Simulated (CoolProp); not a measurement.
A single-stage vapour-compression cycle with the fluid: evaporating at 268.15 K (dew point), condensing at 329.15 K (bubble point), superheat 0 K, subcooling 5 K, compressor efficiency 0.8, no pressure losses. The same conditions are run with several fluids, on thermodynamics alone (safety and materials aside).

Computed with CoolProp (reference Helmholtz-energy equation of state of each fluid (vinyl chloride: Thol 2022; isobutane: Bücker 2006; R227EA: Lemmon 2016; R1234ze(E): Thol 2016; isobutene: Lemmon 2005; 1-butene: Lemmon 2005)).

Question: Rank vinyl chloride, isobutane, R227EA, R1234ze(E), isobutene, 1-butene by cooling COP, highest first.

Answer: vinyl chloride (2.92), 1-butene (2.78), isobutene (2.75), isobutane (2.64), R1234ze(E) (2.52), R227EA (2.20)

```
fluid           pressure ratio  discharge temperature (K)  refrigerating effect (kJ/kg)  volumetric capacity (kJ/m³)
--------------  --------------  -------------------------  ----------------------------  ---------------------------
vinyl chloride            6.30                      377.3                           262                         1100
isobutane                 6.04                      330.9                           223                          801
R227EA                    6.61                      329.2                          60.6                          801
R1234ze(E)                6.46                      334.2                           110                         1070
isobutene                 6.47                      337.4                           257                          740
1-butene                  6.49                      340.0                           262                          734
```

The compression ends wet for: R227EA.
